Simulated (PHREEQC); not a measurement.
0.098 g of hydrous ferric oxide (600 m²/g; 0.2 weak and 0.005 strong sites per Fe, Dzombak-Morel constants, diffuse double layer) in 1 kg of water with 0.1 mol/kgw of an inert sodium salt and 2.9e-07 mol/kgw CdCl2 and 9.3e-07 mol/kgw H3BO3, at 25 °C; the pH is set by adding NaOH or the inert anion's acid. Oxygen alone is held at its pressure in air (log pO2 = -0.68). The system is closed to CO2. Precipitation was switched off in this run.

The series has 13 steps of pH, from 4 to 10.

Computed with PHREEQC (ion-association model, wateq4f.dat).

Task: Near which pH is half of the Cd sorbed, and on which side is more sorbed?

Result: Near pH 6.6, with more sorbed at higher pH.

Complexes and solids missing from the database can't appear.
